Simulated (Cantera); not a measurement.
# Carbon deposition, reforming and gasification: C + CO2 + N2

Charge: 1 mol C, 3.7 mol CO2, 2.4 mol N2, held at 2175 K and 0.000240 bar.

Equilibrium computed with Cantera from the NASA thermochemical tables; the gas is ideal and each condensed phase is pure. Candidate condensed phases: C; 24 gas species. Rates play no part.

```
Quantity                                   Result
--------------------------------------  ---------
x(CO)                                       0.378
x(N2)                                       0.312
x(CO2)                                      0.236
x(O2)                                      0.0415
x(O)                                       0.0303
x(NO)                                     0.00333
gas amount                              7.663 mol
log10 activity of C(graphite) (absent)      -8.76
```
